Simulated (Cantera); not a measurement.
Predominance diagram of Ca at 1502 °C against the partial pressures of O₂ and F₂ (log10, bar). Source: NASA polynomial tables (part measured, part estimated), evaluated in Cantera. Candidates: Ca(l), CaF₂(l), CaO(s). Only these pure phases compete in this equilibrium. Not in the tables: oxide halides.

Problem. Which phase is stable at these pairs, and which metal-bearing vapour leads over it? (-16.4, -10.7); (-18.1, -5.3); (-3.3, -18.7); (-12.9, -10.7); (1, -18.7); (-6, -16); (-3.3, -21.3)

Solution. 
```tsv
log p(O₂)	log p(F₂)	phase	chief vapour	log p (bar)
-16.4	-10.7	CaF₂(l)	CaF₂	-3.6
-18.1	-5.3	CaF₂(l)	CaF₂	-3.6
-3.3	-18.7	CaO(s)	CaF₂	-6.2
-12.9	-10.7	CaF₂(l)	CaF₂	-3.6
1	-18.7	CaO(s)	CaF₂	-8.4
-6	-16	CaF₂(l)	CaF₂	-3.6
-3.3	-21.3	CaO(s)	CaF₂	-8.8
```
